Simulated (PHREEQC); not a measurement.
Consider water at 25 °C with 0.53 mol FeSO4, 0.26 mol MgSO4 and 3.8e-05 mol H2SO4 per kg of water. Closed to the air; pH follows from the charge balance.

Computed with PHREEQC (Pitzer model, pitzer.dat).

Question: Give the saturation index SI = log(IAP/K) of Hexahydrite (MgSO4:6H2O), Epsomite (MgSO4:7H2O), Kieserite (MgSO4:H2O), before anything precipitates. Which could form?

Answer: Hexahydrite -1.57; Epsomite -1.30; Kieserite -2.84. All of them are undersaturated. (pH 4.79.)

In brines, pH and single-ion activities rest on the MacInnes convention.
